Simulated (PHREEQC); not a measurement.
Part of a PHREEQC output (ion-association model, wateq4f.dat) (species under 1e-09 mol/kgw left out):

```
Initial solution 1.

-----------------------------Solution composition------------------------------

	Elements           Molality       Moles

	Cl                8.700e-02   8.700e-02
	Mn(2)             1.300e-02   1.300e-02
	Na                1.440e-04   1.440e-04
	S(6)              1.307e-02   1.307e-02

----------------------------Description of solution----------------------------

                                       pH  =   1.190      Charge balance
                                       pe  =   4.000
                        Activity of water  =   0.997
                 Ionic strength (mol/kgw)  =   1.164e-01
                       Mass of water (kg)  =   1.000e+00
                 Total alkalinity (eq/kg)  =  -8.700e-02
                       Temperature (°C)  =  10.00
                  Electrical balance (eq)  =  -4.830e-15
 Percent error, 100*(Cat-|An|)/(Cat+|An|)  =  -0.00
                               Iterations  =   8
                                  Total H  = 1.110994e+02
                                  Total O  = 5.555850e+01

----------------------------Distribution of species----------------------------

                                               Log       Log       Log    mole V
   Species          Molality    Activity  Molality  Activity     Gamma  cm³/mol

   H+              7.857e-02   6.462e-02    -1.105    -1.190    -0.085      0.00
   H2O             5.551e+01   9.968e-01     1.744    -0.001     0.000     18.02
Cl            8.700e-02
   Cl-             8.550e-02   6.479e-02    -1.068    -1.188    -0.120     (0)
   MnCl+           1.432e-03   1.113e-03    -2.844    -2.953    -0.109     (0)
   MnCl2           3.066e-05   3.149e-05    -4.513    -4.502     0.012     (0)
   MnCl3-          7.225e-07   5.619e-07    -6.141    -6.250    -0.109     (0)
Mn(2)         1.300e-02
   Mn+2            1.078e-02   4.219e-03    -1.967    -2.375    -0.407     (0)
   MnCl+           1.432e-03   1.113e-03    -2.844    -2.953    -0.109     (0)
   MnSO4           7.589e-04   7.795e-04    -3.120    -3.108     0.012     (0)
   MnCl2           3.066e-05   3.149e-05    -4.513    -4.502     0.012     (0)
   MnCl3-          7.225e-07   5.619e-07    -6.141    -6.250    -0.109     (0)
Na            1.440e-04
   Na+             1.431e-04   1.114e-04    -3.844    -3.953    -0.109     (0)
   NaSO4-          9.056e-07   7.093e-07    -6.043    -6.149    -0.106     (0)
S(6)          1.307e-02
   HSO4-           8.434e-03   6.499e-03    -2.074    -2.187    -0.113     (0)
   SO4-2           3.879e-03   1.404e-03    -2.411    -2.852    -0.441     (0)
   MnSO4           7.589e-04   7.795e-04    -3.120    -3.108     0.012     (0)
   NaSO4-          9.056e-07   7.093e-07    -6.043    -6.149    -0.106     (0)

------------------------------Saturation indices-------------------------------

  Phase               SI** log IAP   log K(283 K,   1 atm)

  Birnessite      -33.22     10.38   43.60  MnO2
  H2(g)           -10.38    -13.46   -3.08  H2
  H2O(g)           -1.92     -0.00    1.92  H2O
  Halite           -6.69     -5.14    1.55  NaCl
  Hausmannite     -54.55     10.39   64.94  Mn3O4
  Manganite       -20.15      5.19   25.34  MnOOH
  Mirabilite       -8.92    -10.77   -1.85  Na2SO4:10H2O
  MnCl2:4H2O       -6.79     -4.76    2.04  MnCl2:4H2O
  MnSO4            -8.50     -5.23    3.27  MnSO4
  Nsutite         -32.18     10.38   42.56  MnO2
  O2(g)           -67.79    -70.56   -2.77  O2
  Pyrochroite     -15.20      0.00   15.20  Mn(OH)2
  Pyrolusite      -33.53     10.38   43.91  MnO2
  Thenardite      -10.60    -10.76   -0.16  Na2SO4

**For a gas, SI = log10(fugacity). Fugacity = pressure * phi / 1 atm.
  For ideal gases, phi = 1.
```

Q: What share of the S does its main species hold, and what mean charge does dissolved S carry?

A: HSO4- holds 65 % of the S; over all its species the charge per S is -1.24.

This is a speciation only: nothing precipitates in the calculation. At this temperature some constants are extrapolated from 25 °C, and those without enthalpy data are left unchanged. Rows of some solids may be left out of the saturation table. The pe isn't typed and stays at its default of 4, so the indices of metals, sulfur and redox gases mean little. Solids whose constants lack an enthalpy keep their 25 °C log K in the table.
